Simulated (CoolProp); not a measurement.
A simple Rankine cycle with R1234ze(Z): condensing at 333.15 K, boiler at 1.71 MPa, turbine inlet 439 K, turbine efficiency 0.7, pump efficiency 0.7, no recuperator. Each further row changes one setting.

Computed with CoolProp (reference Helmholtz-energy equation of state, Akasaka 2019).

```tsv
case	thermal efficiency (%)	net work (kJ/kg)	heat in (kJ/kg)	turbine exit temperature (K)	volume ratio over the turbine
as stated	7.5	20.9	277	404.2	3.45
condensing temperature 325.15 K	8.7	24.9	288	398.8	4.30
boiler pressure 1.2 MPa	5.5	15.7	284	416.1	2.35
turbine efficiency 0.6	6.4	17.7	277	407.2	3.48
```
